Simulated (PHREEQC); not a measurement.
PHREEQC input (ion-association model, wateq4f.dat):

```
SOLUTION_MASTER_SPECIES
  An  An-  0  An  62.0  # stands for a non-complexing anion
SOLUTION_SPECIES
  An- = An-
    -log_k 0
    -gamma 3.0 0
PHASES
  Fix_H+
    H+ = H+
    -log_k 0
SOLUTION 1
  temp 25
  units mmol/kgw
  pH 7 charge
  Cl 48
  Mg 24
  Na 10
  An 10
END
SELECTED_OUTPUT 1
  -reset false
  -pH true
  -pe true
  -ionic_strength true
  -water true
  -totals Cl Mg Na
  -molalities Hfo_wOH Hfo_wOH2+ Hfo_wO- Hfo_sOH Hfo_sOH2+ Hfo_sO- Hfo_wOMg+
  -saturation_indices Brucite Halite
USER_PUNCH 1
  -headings sigma psi
  10 PUNCH EDL("sigma", "Hfo"), EDL("psi", "Hfo")
PRINT
  -reset false
USE solution 1
SURFACE 1
  Hfo_wOH 0.0094382 600 4.2
  Hfo_sOH 0.000235955
EQUILIBRIUM_PHASES 1
  Fix_H+ -4 HAn 10
    -force_equality true
  O2(g) -0.68 10
END
# ... the last block is repeated for the other 12 points of pH, with NaOH or the acid as the point needs
```

Selected output (columns that matter, 13 of 13 rows; pH added in front):

```
pH	mu	Cl	Mg	Na	m_Hfo_wOH	m_Hfo_wOH2+	m_Hfo_wO-	m_Hfo_sOH	m_Hfo_sOH2+	m_Hfo_sO-	si_Brucite	si_Halite	sigma	psi
4	0.086239	0.048	0.024	0.01	0.0013909	0.0080418	5.5112e-06	3.4773e-05	0.00020104	1.3778e-07	-10.835	-5.113	0.31541	0.14954
4.5	0.085497	0.048	0.024	0.01	0.0026418	0.0067727	2.3607e-05	6.6045e-05	0.00016932	5.9017e-07	-9.8345	-5.1124	0.26489	0.14086
5	0.084704	0.048	0.023999	0.01	0.0040418	0.0053254	7.0276e-05	0.00010105	0.00013314	1.757e-06	-8.8334	-5.1117	0.20628	0.12838
5.5	0.083962	0.048	0.023995	0.01	0.0052686	0.0040056	0.00015875	0.00013179	0.0001002	3.9711e-06	-7.8325	-5.1111	0.15119	0.11293
6	0.083262	0.048	0.023961	0.01	0.00616	0.0029442	0.00029525	0.00015463	7.3909e-05	7.4117e-06	-6.8322	-5.1105	0.10546	0.095277
6.5	0.082128	0.048	0.023732	0.01	0.0066309	0.0020476	0.00049192	0.00017061	5.2685e-05	1.2657e-05	-5.8348	-5.1095	0.071357	0.076922
7	0.080036	0.047999	0.02273	0.011154	0.0062679	0.0010068	0.00089392	0.00018105	2.9081e-05	2.5821e-05	-4.8507	-5.0602	0.053056	0.064136
7.5	0.078422	0.047996	0.021075	0.014552	0.0044456	0.00024875	0.0018201	0.00016101	9.0092e-06	6.5918e-05	-3.8813	-4.9433	0.049582	0.06165
8	0.077058	0.047994	0.019714	0.017278	0.0022159	3.8798e-05	0.0028993	0.00010143	1.776e-06	0.00013272	-2.9085	-4.8674	0.049461	0.061921
8.5	0.076311	0.047992	0.018972	0.018776	0.00085546	4.7201e-06	0.0035518	4.5743e-05	2.5239e-07	0.00018992	-1.9243	-4.8307	0.049323	0.06201
9	0.075996	0.047992	0.018672	0.019411	0.00029117	5.0831e-07	0.0038207	1.6703e-05	2.916e-08	0.00021918	-0.9313	-4.8159	0.049204	0.061996
9.5	0.075845	0.047992	0.018569	0.019724	9.4532e-05	5.2293e-08	0.0039149	5.5622e-06	3.0769e-09	0.00023035	0.0647	-4.8088	0.049096	0.061944
10	0.075664	0.047992	0.018538	0.020119	3.032e-05	5.3344e-09	0.003948	1.798e-06	3.1632e-10	0.00023412	1.0585	-4.8	0.04887	0.061797
```

Along this series the solution becomes supersaturated in solids that the run did not let form, among them Brucite. Complexes and solids missing from the database can't appear.
